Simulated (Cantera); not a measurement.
**Premixed flame**

A freely propagating, adiabatic, planar premixed flame of 9.51 % C2H4, 19.0 % O2, 71.5 % N2, unburnt at 673 K and 10.0 bar; unity-Lewis-number transport, grid criteria slope 0.08 and curve 0.16, no radiation.

Detailed kinetics in Cantera: GRI-Mech 3.0 (53 species, 325 reactions). GRI-Mech 3.0 was tuned for natural gas; its chemistry of ethylene as a main component is partial and can be far from experiment. Unity Lewis numbers drop preferential diffusion, which matters most where H2 and H carry the flame. Burning velocities carry a grid error of a few per cent, more on coarse grids.

| z (mm) | T (K) | u (m/s) | x C2H4 | x O2 | x CH2O | x C2H6 | x H | x C2H |
|---|---|---|---|---|---|---|---|---|
| -0.0934 | 673 | 1.52 | 0.0950 | 0.190 | 1.73e-6 | 8.55e-8 | <1e-8 | <1e-8 |
| -0.0622 | 675 | 1.52 | 0.0949 | 0.190 | 1.17e-5 | 5.78e-7 | <1e-8 | <1e-8 |
| -0.0467 | 680 | 1.53 | 0.0946 | 0.189 | 4.53e-5 | 2.27e-6 | <1e-8 | <1e-8 |
| -0.0311 | 714 | 1.61 | 0.0923 | 0.186 | 0.000240 | 1.26e-5 | <1e-8 | <1e-8 |
| -0.0156 | 989 | 2.27 | 0.0732 | 0.154 | 0.00156 | 0.000102 | 5.18e-6 | <1e-8 |
| -0.00778 | 1376 | 3.23 | 0.0452 | 0.109 | 0.00230 | 0.000195 | 0.000270 | 1.62e-7 |
| 0 | 1791 | 4.34 | 0.0166 | 0.0614 | 0.00116 | 0.000104 | 0.00164 | 4.57e-6 |
| 0.00778 | 2078 | 5.13 | 0.00341 | 0.0302 | 0.000352 | 1.86e-5 | 0.00388 | 1.79e-5 |
| 0.0156 | 2243 | 5.57 | 0.000414 | 0.0138 | 0.000145 | 2.13e-6 | 0.00600 | 2.10e-5 |
| 0.0311 | 2363 | 5.87 | 4.47e-6 | 0.00300 | 2.70e-5 | 4.25e-8 | 0.00755 | 5.88e-6 |
| 0.0622 | 2412 | 5.98 | 2.38e-8 | 0.000429 | 1.35e-6 | <1e-8 | 0.00637 | 2.93e-7 |
| 0.124 | 2438 | 6.04 | <1e-8 | 0.000128 | 5.94e-8 | <1e-8 | 0.00418 | <1e-8 |
| 0.249 | 2454 | 6.07 | <1e-8 | 4.81e-5 | 2.54e-8 | <1e-8 | 0.00260 | <1e-8 |
x: mole fraction of selected species; z is measured from the peak of heat release.

```json
{
 "laminar_burning_velocity": "152 cm/s",
 "thermal_thickness": "0.0311 mm",
 "peak x(CH2O)": "0.00231",
 "peak x(C2H6)": "0.000195",
 "peak x(H)": "0.00756",
 "peak x(C2H)": "2.20e-5"
}
```
